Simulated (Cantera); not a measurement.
Cantera with NASA thermochemical tables; ideal gases at 1 bar, condensed phases pure. Values are per mole of reaction as written; species without (g) are pure solids or liquids, kept so even where they would boil at 1 bar.

2 B + 2 NF₃(g) = N₂(g) + 2 BF₃(g)

| T (K) | ΔH° (kJ) | ΔS° (J/K) | ΔG° (kJ) | log10 K |
|---|---|---|---|---|
| 2775 | -2179.9 | 71.2 | -2377.4 | 44.75 |
| 2800 | -2180.9 | 70.8 | -2379.1 | 44.38 |
| 2825 | (withheld) | (withheld) | (withheld) | (withheld) |
| 2850 | -2182.8 | 70.1 | -2382.7 | 43.67 |
| 2875 | (withheld) | (withheld) | (withheld) | (withheld) |

Fill in the missing entries.


- 2825, ΔH° (kJ): -2181.8
- 2825, ΔS° (J/K): 70.5
- 2825, ΔG° (kJ): -2380.9
- 2825, log10 K: 44.02
- 2875, ΔH° (kJ): -2183.8
- 2875, ΔS° (J/K): 69.8
- 2875, ΔG° (kJ): -2384.4
- 2875, log10 K: 43.32
